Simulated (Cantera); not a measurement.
A freely propagating, adiabatic, planar premixed flame of CH4 : CO : O2 : N2 = 1 : 0.041 : 1.44 : 4.04 (molar parts), unburnt at 400 K and 3300 Torr; mixture-averaged transport, grid criteria slope 0.08 and curve 0.16, no radiation.

Model: GRI-Mech 3.0 (53 species, 325 reactions), integrated in Cantera. Burning velocities carry a grid error of a few per cent, more on coarse grids.

x: mole fraction of selected species; z is measured from the peak of heat release.

| z (mm) | T (K) | u (m/s) | x CH4 | x CO | x O2 | x H2O2 | x HCO | x CH2CO |
|---|---|---|---|---|---|---|---|---|
| -0.475 | 401 | 0.327 | 0.153 | 0.00628 | 0.220 | 3.81e-8 | <1e-8 | <1e-8 |
| -0.317 | 406 | 0.333 | 0.152 | 0.00634 | 0.219 | 4.85e-7 | <1e-8 | 1.12e-7 |
| -0.237 | 427 | 0.353 | 0.149 | 0.00675 | 0.216 | 2.50e-6 | <1e-8 | 9.11e-7 |
| -0.158 | 568 | 0.476 | 0.137 | 0.0105 | 0.204 | 1.64e-5 | <1e-8 | 1.51e-5 |
| -0.0791 | 1136 | 0.980 | 0.0917 | 0.0335 | 0.148 | 4.72e-5 | [?] | 0.000195 |
| -0.0396 | 1594 | 1.40 | 0.0519 | 0.0585 | 0.0935 | 1.11e-5 | [?] | 0.000466 |
| 0 | 1997 | 1.77 | 0.0164 | 0.0843 | 0.0383 | 3.56e-6 | [?] | 0.000395 |
| 0.0396 | 2189 | 1.95 | 0.00360 | 0.0949 | 0.0108 | 8.69e-7 | [?] | 9.88e-5 |
| 0.0791 | 2251 | 2.00 | 0.00103 | 0.0961 | 0.00288 | 2.24e-7 | [?] | 2.83e-5 |
| 0.158 | 2281 | 2.03 | 0.000198 | 0.0950 | 0.000287 | 3.85e-8 | [?] | 5.52e-6 |
| 0.317 | 2293 | 2.03 | 2.81e-5 | 0.0944 | 2.91e-5 | 1.46e-8 | [?] | 7.07e-7 |
| 0.633 | 2299 | 2.04 | 2.18e-6 | 0.0945 | 1.45e-5 | <1e-8 | [?] | 4.26e-8 |
| 1.27 | 2301 | 2.04 | 6.30e-8 | 0.0945 | 1.04e-5 | <1e-8 | [?] | <1e-8 |

Q: Complete the blanks.

A: 
- -0.0791, x HCO: 2.41e-7
- -0.0396, x HCO: 5.71e-6
- 0, x HCO: 1.48e-5
- 0.0396, x HCO: 8.53e-6
- 0.0791, x HCO: 3.04e-6
- 0.158, x HCO: 5.93e-7
- 0.317, x HCO: 1.89e-7
- 0.633, x HCO: 1.25e-7
- 1.27, x HCO: 1.06e-7
